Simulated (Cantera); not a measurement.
A closed system holds: 1 mol SiC, a varied amount of CO₂, 1.2 mol H₂, equilibrated at 40000 Pa.

Method: chemical equilibrium by Gibbs-energy minimisation in Cantera with the NASA 1993 tables (ideal gas, pure condensed phases). Candidate condensed phases: C, C₆H₆, C₇H₈, C₈H₁₈, H₂O, Si, SiC, SiO₂; 123 gas species. Mutual solubility and eutectic melting of coexisting phases are not modelled. The tables hold silica as quartz up to 1696 K and as liquid above; real silica turns to tridymite and cristobalite and melts near 1996 K. Rates play no part.

What condenses at these points (T in K, n(CO₂) in mol): (1525, 0.1); (1600, 0.42); (1675, 0.42); (1575, 0.1); (1625, 0.52)?


```tsv
T (K)	n(CO₂) in mol	condensed phases	Si condensed (%)
1525	0.1	C + SiC + SiO₂	100.0
1600	0.42	C + SiC + SiO₂	99.9
1675	0.42	SiC + SiO₂	99.4
1575	0.1	SiC + SiO₂	99.9
1625	0.52	C + SiC + SiO₂	99.8
```
